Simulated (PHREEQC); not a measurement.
PHREEQC input (ion-association model, phreeqc.dat):

```
SOLUTION 1
  temp 55
  units mmol/kgw
  pH 7 charge
  Cl 20
  S(6) 0.42
  Zn 0.15
  Mn(2) 0.27
END
```

Output (species under 1e-08 mol/kgw left out):

```
Initial solution 1.

-----------------------------Solution composition------------------------------

	Elements           Molality       Moles

	Cl                2.000e-02   2.000e-02
	Mn(2)             2.700e-04   2.700e-04
	S(6)              4.200e-04   4.200e-04
	Zn                1.500e-04   1.500e-04

----------------------------Description of solution----------------------------

                                       pH  =   1.760      Charge balance
                                       pe  =   4.000
    Specific Conductance (µS/cm,  55°C)  = 13528
                        Density (g/cm³)  =   0.98611
                               Volume (L)  =   1.01489
                        Activity of water  =   0.999
                 Ionic strength (mol/kgw)  =   2.103e-02
                       Mass of water (kg)  =   1.000e+00
                 Total alkalinity (eq/kg)  =  -2.000e-02
                       Temperature (°C)  =  55.00
                  Electrical balance (eq)  =  -4.162e-13
 Percent error, 100*(Cat-|An|)/(Cat+|An|)  =  -0.00
                               Iterations  =   9
                                  Total H  = 1.110324e+02
                                  Total O  = 5.550790e+01

----------------------------Distribution of species----------------------------

                                               Log       Log       Log    mole V
   Species          Molality    Activity  Molality  Activity     Gamma  cm³/mol

   H+              1.971e-02   1.738e-02    -1.705    -1.760    -0.055      0.00
   H2O             5.551e+01   9.993e-01     1.744    -0.000     0.000     18.28
Cl            2.000e-02
   Cl-             1.997e-02   1.715e-02    -1.700    -1.766    -0.066     18.30
   ZnCl+           1.346e-05   1.157e-05    -4.871    -4.937    -0.066      6.67
   MnCl+           1.178e-05   1.019e-05    -4.929    -4.992    -0.063      0.98
   ZnCl2           2.307e-07   2.319e-07    -6.637    -6.635     0.002     61.01
   MnCl2           7.587e-08   7.624e-08    -7.120    -7.118     0.002     60.16
Mn(2)         2.700e-04
   Mn+2            2.551e-04   1.458e-04    -3.593    -3.836    -0.243    -19.45
   MnCl+           1.178e-05   1.019e-05    -4.929    -4.992    -0.063      0.98
   MnSO4           3.086e-06   3.101e-06    -5.511    -5.508     0.002     13.27
   MnCl2           7.587e-08   7.624e-08    -7.120    -7.118     0.002     60.16
S(6)          4.200e-04
   HSO4-           2.880e-04   2.480e-04    -3.541    -3.606    -0.065     41.48
   SO4-2           1.274e-04   7.111e-05    -3.895    -4.148    -0.253     16.64
   MnSO4           3.086e-06   3.101e-06    -5.511    -5.508     0.002     13.27
   ZnSO4           1.542e-06   1.550e-06    -5.812    -5.810     0.002     18.36
Zn            1.500e-04
   Zn+2            1.348e-04   7.538e-05    -3.870    -4.123    -0.252    -26.75
   ZnCl+           1.346e-05   1.157e-05    -4.871    -4.937    -0.066      6.67
   ZnSO4           1.542e-06   1.550e-06    -5.812    -5.810     0.002     18.36
   ZnCl2           2.307e-07   2.319e-07    -6.637    -6.635     0.002     61.01

------------------------------Saturation indices-------------------------------

  Phase               SI** log IAP   log K(328 K,   1 atm)

  H2(g)           -11.65    -14.79   -3.14  H2
  H2O(g)           -0.81     -0.00    0.81  H2O
  Hausmannite     -43.72     10.57   54.29  Mn3O4
  Manganite       -19.90      5.44   25.34  MnOOH
  O2(g)           -50.96    -54.01   -3.05  O2
  Pyrochroite     -15.52     -0.32   15.20  Mn(OH)2
  Pyrolusite      -25.81     11.20   37.02  MnO2:H2O
  Zn(OH)2(e)      -12.10     -0.60   11.50  Zn(OH)2

**For a gas, SI = log10(fugacity). Fugacity = pressure * phi / 1 atm.
  For ideal gases, phi = 1.
```

Precipitation was switched off in this run. Complexes and solids missing from the database can't appear. At this temperature some constants are extrapolated from 25 °C, and those without enthalpy data are left unchanged. Rows of some solids may be left out of the saturation table. The pe isn't typed and stays at its default of 4, so the indices of metals, sulfur and redox gases mean little. Solids whose constants lack an enthalpy keep their 25 °C log K in the table.
